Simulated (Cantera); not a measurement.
What does this Cantera script print?

```python
import numpy as np
import cantera as ct

gas_names = """
    C CCL CCL2 CCL3 CCL4 CH CHCL CHCL3 CH2 CH2CL2 CH3 CH3CL CH4 C2 C2CL2 C2CL4 C2CL6 C2H C2HCL
    C2H2,acetylene C2H2,vinylidene C2H3,vinyl C2H4 C2H5 C2H6 C3 C3H3,propargyl C3H4,allene C3H4,propyne
    C3H4,cyclo- C3H5,allyl C3H6,propylene C3H6,cyclo- C3H7,n-propyl C3H7,i-propyl C3H8 C4 C4H2
    C4H4,1,3-cyclo- C4H6,butadiene C4H6,2-butyne C4H6,cyclo- C4H8,1-butene C4H8,cis2-buten
    C4H8,tr2-butene C4H8,isobutene C4H8,cyclo- C4H9,n-butyl C4H9,i-butyl C4H9,s-butyl C4H9,t-butyl
    C4H10,isobutane C4H10,n-butane C5 C5H6,1,3cyclo- C5H8,cyclo- C5H10,1-pentene C5H10,cyclo-
    C5H11,pentyl C5H11,t-pentyl C5H12,n-pentane C5H12,i-pentane CH3C(CH3)2CH3 C6H2 C6H5,phenyl C6H6
    C6H10,cyclo- C6H12,1-hexene C6H12,cyclo- C6H13,n-hexyl C7H7,benzyl C7H8 C7H14,1-heptene
    C7H15,n-heptyl C7H16,n-heptane C8H8,styrene C8H10,ethylbenz C8H16,1-octene C8H17,n-octyl
    C8H18,isooctane C8H18,n-octane C9H19,n-nonyl C10H8,naphthale C10H21,n-decyl C12H9,o-bipheny
    C12H10,bipheny CL CL2 H HCL H2
""".split()
cond_names = """
    C(gr) C6H6(L) C7H8(L) C8H18(L),n-octa
""".split()


def load(file, names, dense=False):
    # The tables refer to 1 bar. Condensed volumes are neglected.
    table = {s.name: s for s in ct.Species.list_from_file(file)}
    out = []
    for n in names:
        d = dict(table[n].input_data)
        d["thermo"] = dict(d["thermo"], **{"reference-pressure": 1e5})
        if dense:
            d["equation-of-state"] = {"model": "constant-volume", "density": "1e6 g/cm^3"}
        out.append(ct.Species.from_dict(d))
    return out


gas = ct.Solution(thermo="ideal-gas", species=load("nasa_gas.yaml", gas_names))
cond = {s.name: ct.Solution(thermo="fixed-stoichiometry", species=[s], name=s.name)
        for s in load("nasa_condensed.yaml", cond_names, dense=True)}
atoms = {
    'CH3Cl': {'C': 1, 'H': 3, 'CL': 1},
    'H2': {'H': 2},
}
top_T = {'C(gr)': 4500}  # K; cautious upper limits of use, not melting points


def equilibrate(T, P, feed):
    n = {}
    for name, mol in feed.items():
        for a, k in atoms[name].items():
            n[a] = n.get(a, 0.0) + k * mol
    gas.TPX = T, P, n
    mass = sum(n.values()) * gas.mean_molecular_weight
    gas.equilibrate("TP")
    valid = [c for c in cond.values() if c.min_temp <= T <= top_T.get(c.name, c.max_temp)]
    mix = ct.Mixture([(gas, mass / gas.mean_molecular_weight)] + [(c, 0.0) for c in valid])
    mix.T, mix.P = T, P
    mix.equilibrate("TP", solver="vcs", rtol=1e-11, max_steps=5000)
    return mix


results = []
P = 10000  # Pa
for T in [3048, 3073, 3098, 3123, 3148, 3173, 3198, 3223, 3248, 3273, 3298, 3323]:
    for m in [0.87, 1.2, 1.7, 2.4, 3.3, 4.6, 6.3, 8.8, 12]:
        feed = {'CH3Cl': 1, 'H2': m}  # mol
        mix = equilibrate(T, P, feed)
        results.append((T, P, feed, dict(zip(mix.species_names, mix.species_moles))))

for T, P, feed, n in results:
    print(f"{T:7g} {feed['H2']:10.4g}  " + (" + ".join(c for c in cond_names if n.get(c, 0) > 1e-12) or "gas only"))
```

It prints:

```
   3048       0.87  C(gr)
   3048        1.2  C(gr)
   3048        1.7  C(gr)
   3048        2.4  C(gr)
   3048        3.3  C(gr)
   3048        4.6  C(gr)
   3048        6.3  gas only
   3048        8.8  gas only
   3048         12  gas only
   3073       0.87  C(gr)
   3073        1.2  C(gr)
   3073        1.7  C(gr)
   3073        2.4  C(gr)
   3073        3.3  C(gr)
   3073        4.6  C(gr)
   3073        6.3  gas only
   3073        8.8  gas only
   3073         12  gas only
   3098       0.87  C(gr)
   3098        1.2  C(gr)
   3098        1.7  C(gr)
   3098        2.4  C(gr)
   3098        3.3  C(gr)
   3098        4.6  gas only
   3098        6.3  gas only
   3098        8.8  gas only
   3098         12  gas only
   3123       0.87  C(gr)
   3123        1.2  C(gr)
   3123        1.7  C(gr)
   3123        2.4  C(gr)
   3123        3.3  C(gr)
   3123        4.6  gas only
   3123        6.3  gas only
   3123        8.8  gas only
   3123         12  gas only
   3148       0.87  C(gr)
   3148        1.2  C(gr)
   3148        1.7  C(gr)
   3148        2.4  C(gr)
   3148        3.3  gas only
   3148        4.6  gas only
   3148        6.3  gas only
   3148        8.8  gas only
   3148         12  gas only
   3173       0.87  C(gr)
   3173        1.2  C(gr)
   3173        1.7  C(gr)
   3173        2.4  C(gr)
   3173        3.3  gas only
   3173        4.6  gas only
   3173        6.3  gas only
   3173        8.8  gas only
   3173         12  gas only
   3198       0.87  C(gr)
   3198        1.2  C(gr)
   3198        1.7  C(gr)
   3198        2.4  gas only
   3198        3.3  gas only
   3198        4.6  gas only
   3198        6.3  gas only
   3198        8.8  gas only
   3198         12  gas only
   3223       0.87  C(gr)
   3223        1.2  C(gr)
   3223        1.7  gas only
   3223        2.4  gas only
   3223        3.3  gas only
   3223        4.6  gas only
   3223        6.3  gas only
   3223        8.8  gas only
   3223         12  gas only
   3248       0.87  C(gr)
   3248        1.2  gas only
   3248        1.7  gas only
   3248        2.4  gas only
   3248        3.3  gas only
   3248        4.6  gas only
   3248        6.3  gas only
   3248        8.8  gas only
   3248         12  gas only
   3273       0.87  gas only
   3273        1.2  gas only
   3273        1.7  gas only
   3273        2.4  gas only
   3273        3.3  gas only
   3273        4.6  gas only
   3273        6.3  gas only
   3273        8.8  gas only
   3273         12  gas only
   3298       0.87  gas only
   3298        1.2  gas only
   3298        1.7  gas only
   3298        2.4  gas only
   3298        3.3  gas only
   3298        4.6  gas only
   3298        6.3  gas only
   3298        8.8  gas only
   3298         12  gas only
   3323       0.87  gas only
   3323        1.2  gas only
   3323        1.7  gas only
   3323        2.4  gas only
   3323        3.3  gas only
   3323        4.6  gas only
   3323        6.3  gas only
   3323        8.8  gas only
   3323         12  gas only
```

Method: chemical equilibrium by Gibbs-energy minimisation in Cantera with the NASA 1993 tables (ideal gas, pure condensed phases).
